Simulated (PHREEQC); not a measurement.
Make-up at 25 °C: 79 mmol/kgw FeSO4, 3.9 mmol/kgw H3AsO4, 11 mmol/kgw H2SO4 and 110 mmol/kgw Na2SO4. Closed to the air; pH follows from the charge balance.

Model: ion-association model, wateq4f.dat, run in PHREEQC.

```json
[
 {"quantity": "pH", "before": "2.34", "after": "4.55"},
 {"quantity": "ionic strength (mol/kgw)", "before": "0.431", "after": "0.457"},
 {"quantity": "SO4-2 (mol/kgw)", "before": "0.117", "after": "0.128"},
 {"quantity": "FeSO4 (mol/kgw)", "before": "0.0398", "after": "0.0414"},
 {"quantity": "Fe+2 (mol/kgw)", "before": "0.0374", "after": "0.0370"},
 {"quantity": "HSO4- (mol/kgw)", "before": "0.0167", "after": "0.000112"},
 {"quantity": "SI of Melanterite (FeSO4:7H2O)", "before": "-1.42", "after": "-1.40"}
]
```

**Question.** What was changed between the two runs?
A. diluted 2-fold with water
B. H2SO4 left out
C. 0.027 mol/kgw NaHCO3 added
D. Na2SO4 left out
E. temperature from 25 to 45 °C

**Answer.** C, 0.027 mol/kgw NaHCO3 added

This is a speciation only: nothing precipitates in the calculation.
